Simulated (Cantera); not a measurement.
Charge: 1 mol SiCl4, 0.38 mol CH4, 1400 mol H2.

Cantera equilibrium calculation (NASA polynomials, part measured and part estimated; ideal gas, pure solids and liquids). Candidate condensed phases: C, C6H6, C7H8, C8H18, Si, SiC; 109 gas species. Mutual solubility and eutectic melting of coexisting phases are not modelled. The tables' values for SiCl3 are old estimates. Kinetics and transport are ignored.

Stable condensed phases, one row left out:

```
T in K \ P in Pa
            100    220    460   1000   2200   4600  10000  22000  46000 100000
   2250       A      A      A      A      A      A      A      A      A      A
   2200       A      A      A      A      A      A      A      A      A      B
   2150       A      A      A      A      A      A      A      B      B      B
   2100       A      A      A      A      A      A      B      B      B      C
   2050       A      A      A      A      A      B      B      B      C      C
   2000       A      A      A      B      B      B      B      C      C      C
   1950       A      A      B      B      B      B      C      C      C      C
   1850       B      B      B      B      C      C      C      C      C      C
   1800       B      B      B      C      C      C      C      C      C      C
   1750       B      B      C      C      C      C      C      C      C      C
   1700       B      C      C      C      C      C      C      C      C      C
```

A: gas only; B: SiC; C: Si + SiC.

### Question
Give the row for 1900 K.

### Answer
100: gas only; 220: SiC; 460: SiC; 1000: SiC; 2200: SiC; 4600: Si + SiC; 10000: Si + SiC; 22000: Si + SiC; 46000: Si + SiC; 100000: Si + SiC.
